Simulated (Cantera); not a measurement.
A closed system holds: 1 mol C₂F₆, 0.051 mol HCl, held at 3025 °C and 590 Pa.

Equilibrium computed with Cantera from the NASA thermochemical tables; the gas is ideal and each condensed phase is pure. Candidate condensed phases: C, C₆H₆, C₇H₈, C₈H₁₈; 118 gas species. The feed counts by its element totals alone. The numbers say what is thermodynamically allowed, not how fast it happens.

Base state: F 0.810, CF 0.0623, C₃ 0.0518, C 0.0430, C₂ 0.0147, Cl 0.00751, HF 0.00586, CF₂ 0.00233 (mole fractions); condensed: gas only.

Question: What changes in the equilibrium state with this change: pressure from 590 Pa to 10000 Pa?

Answer: 
```tsv
species	before	after
F	0.810	0.729
CF	0.0623	0.129
CF₂	0.00233	0.0740
C	0.0430	0.00585
C₂	0.0147	0.00461
C₃	0.0518	0.0376
CF₄	1.84e-9	1.36e-5
CF₃	4.47e-7	0.000216
C₂F₂	1.08e-6	7.88e-5
```
